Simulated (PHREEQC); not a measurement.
Part of a PHREEQC output (ion-association model, wateq4f.dat) (species under 1e-09 mol/kgw left out):

```
Initial solution 1.

-----------------------------Solution composition------------------------------

	Elements           Molality       Moles

	Ag                2.700e-03   2.700e-03
	Cl                2.300e-01   2.300e-01
	Cu(2)             1.500e-03   1.500e-03
	F                 2.700e-03   2.700e-03
	N(5)              3.000e-03   3.000e-03
	Na                2.300e-01   2.300e-01

----------------------------Description of solution----------------------------

                                       pH  =   5.597      Charge balance
                                       pe  =   4.000
                        Activity of water  =   0.992
                 Ionic strength (mol/kgw)  =   2.363e-01
                       Mass of water (kg)  =   1.000e+00
                 Total alkalinity (eq/kg)  =   1.447e-13
                       Temperature (°C)  =  20.00
                  Electrical balance (eq)  =   1.625e-13
 Percent error, 100*(Cat-|An|)/(Cat+|An|)  =   0.00
                               Iterations  =  11
                                  Total H  = 1.110125e+02
                                  Total O  = 5.551523e+01

----------------------------Distribution of species----------------------------

                                               Log       Log       Log    mole V
   Species          Molality    Activity  Molality  Activity     Gamma  cm³/mol

   H+              3.194e-06   2.531e-06    -5.496    -5.597    -0.101      0.00
   OH-             3.827e-09   2.661e-09    -8.417    -8.575    -0.158     (0)
   H2O             5.551e+01   9.921e-01     1.744    -0.003     0.000     18.05
Ag            2.700e-03
   AgCl2-          1.490e-03   1.105e-03    -2.827    -2.956    -0.130     (0)
   AgCl4-3         6.130e-04   4.181e-05    -3.213    -4.379    -1.166     (0)
   AgCl3-2         5.323e-04   1.614e-04    -3.274    -3.792    -0.518     (0)
   AgCl            6.469e-05   6.831e-05    -4.189    -4.166     0.024     (0)
   Ag+             2.932e-07   2.175e-07    -6.533    -6.662    -0.130     (0)
Cl            2.300e-01
   Cl-             2.227e-01   1.561e-01    -0.652    -0.807    -0.154     (0)
   AgCl2-          1.490e-03   1.105e-03    -2.827    -2.956    -0.130     (0)
   AgCl4-3         6.130e-04   4.181e-05    -3.213    -4.379    -1.166     (0)
   AgCl3-2         5.323e-04   1.614e-04    -3.274    -3.792    -0.518     (0)
   CuCl+           1.861e-04   1.317e-04    -3.730    -3.880    -0.150     (0)
   AgCl            6.469e-05   6.831e-05    -4.189    -4.166     0.024     (0)
   CuCl2           9.898e-06   1.045e-05    -5.004    -4.981     0.024     (0)
   CuCl3-          7.475e-09   5.290e-09    -8.126    -8.277    -0.150     (0)
Cu(2)         1.500e-03
   Cu+2            1.280e-03   4.021e-04    -2.893    -3.396    -0.503     (0)
   CuCl+           1.861e-04   1.317e-04    -3.730    -3.880    -0.150     (0)
   CuF+            1.646e-05   1.222e-05    -4.783    -4.913    -0.130     (0)
   CuCl2           9.898e-06   1.045e-05    -5.004    -4.981     0.024     (0)
   CuOH+           2.227e-06   1.576e-06    -5.652    -5.802    -0.150     (0)
   Cu2(OH)2+2      2.164e-06   6.561e-07    -5.665    -6.183    -0.518     (0)
   Cu(OH)2         1.222e-06   1.291e-06    -5.913    -5.889     0.024     (0)
   CuCl3-          7.475e-09   5.290e-09    -8.126    -8.277    -0.150     (0)
F             2.700e-03
   F-              2.516e-03   1.749e-03    -2.599    -2.757    -0.158     (0)
   NaF             1.615e-04   1.706e-04    -3.792    -3.768     0.024     (0)
   CuF+            1.646e-05   1.222e-05    -4.783    -4.913    -0.130     (0)
   HF              5.753e-06   6.075e-06    -5.240    -5.216     0.024     (0)
   HF2-            5.624e-08   3.910e-08    -7.250    -7.408    -0.158     (0)
N(5)          3.000e-03
   NO3-            3.000e-03   2.045e-03    -2.523    -2.689    -0.166     (0)
Na            2.300e-01
   Na+             2.298e-01   1.694e-01    -0.639    -0.771    -0.132     (0)
   NaF             1.615e-04   1.706e-04    -3.792    -3.768     0.024     (0)

------------------------------Saturation indices-------------------------------

  Phase               SI** log IAP   log K(293 K,   1 atm)

  Ag2O            -14.85     -2.13   12.71  Ag2O
  AgF:4H2O         -9.93     -9.43    0.50  AgF:4H2O
  AgMetal           3.16    -10.66  -13.83  Ag
  Atacamite         1.61      9.18    7.57  Cu2(OH)3Cl
  Cerargyrite       2.48     -7.47   -9.95  AgCl
  Cu(OH)2          -1.04      7.79    8.83  Cu(OH)2
  Cu2(OH)3NO3      -2.16      7.30    9.46  Cu2(OH)3NO3
  CuF2             -8.46     -8.91   -0.45  CuF2
  CuF2:2H2O        -4.41     -8.92   -4.50  CuF2:2H2O
  H2(g)           -19.19    -22.32   -3.13  H2
  H2O(g)           -1.64     -0.00    1.64  H2O
  Halite           -3.15     -1.58    1.57  NaCl
  Melanothallite   -8.89     -5.01    3.88  CuCl2
  O2(g)           -46.53    -49.39   -2.85  O2
  Tenorite         -0.02      7.79    7.81  CuO

**For a gas, SI = log10(fugacity). Fugacity = pressure * phi / 1 atm.
  For ideal gases, phi = 1.
```

What share of the Cl does its main species hold, and what mean charge does dissolved Cl carry?

Cl- holds 97 % of the Cl; over all its species the charge per Cl is -0.99.

This is a speciation only: nothing precipitates in the calculation. Saturation is exceeded, for instance for Cerargyrite, Atacamite; the values hold only as long as no solid forms. Rows of some solids may be left out of the saturation table. The pe isn't typed and stays at its default of 4, so the indices of metals, sulfur and redox gases mean little.
